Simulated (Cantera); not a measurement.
A perfectly stirred reactor is fed with 1.25 % C2H4, 2.69 % O2, 96.1 % N2, equivalence ratio 1.4, at 7500 Torr; it is held at 1550 K, and followed from long to short residence time.

Model: GRI-Mech 3.0 (53 species, 325 reactions), integrated in Cantera. GRI-Mech 3.0 was tuned for natural gas; its chemistry of ethylene as a main component is partial and can be far from experiment. The temperature is held fixed by assumption; the heat of reaction is taken as removed at once.

Predict: x(C2H4) at τ = 12.0 s; x(O2) at τ = 12.0 s; x(CH2CO) at τ = 12.0 s; x(H2O) at τ = 12.0 s; x(C2H4) at τ = 71.0 ms; x(O2) at τ = 71.0 ms; x(CH2CO) at τ = 71.0 ms; x(C2H) at τ = 71.0 ms; x(H2O) at τ = 71.0 ms.


| Property | Value |
|---|---|
| x(C2H4) at τ = 12.0 s | 9.68e-6 |
| x(O2) at τ = 12.0 s | 2.84e-5 |
| x(CH2CO) at τ = 12.0 s | 7.13e-7 |
| x(H2O) at τ = 12.0 s | 0.0178 |
| x(C2H4) at τ = 71.0 ms | 0.000106 |
| x(O2) at τ = 71.0 ms | 0.000521 |
| x(CH2CO) at τ = 71.0 ms | 1.98e-5 |
| x(C2H) at τ = 71.0 ms | 4.54e-9 |
| x(H2O) at τ = 71.0 ms | 0.0185 |
